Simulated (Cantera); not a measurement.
A closed system holds: 1 mol Si, 5 mol CO₂, 780 mol N₂.

Cantera equilibrium calculation (NASA polynomials, part measured and part estimated; ideal gas, pure solids and liquids). Candidate condensed phases: C, Si, SiC, SiO₂, Si₂N₂O, Si₃N₄; 34 gas species. The tables hold silica as quartz up to 1696 K and as liquid above; real silica turns to tridymite and cristobalite and melts near 1996 K. Kinetics and transport are ignored.

Problem. What condenses at these points (T in K, P in Pa): (1275, 1000000); (1375, 0.10); (1775, 320); (1275, 320); (1775, 5.6)?

Solution. 
```
T (K)  P in Pa  condensed phases  Si condensed (%)
-----  -------  ----------------  ----------------
1275   1000000              SiO₂             100.0
1375      0.10              SiO₂              99.2
1775       320              SiO₂              94.0
1275       320              SiO₂             100.0
1775       5.6          gas only               0.0
```
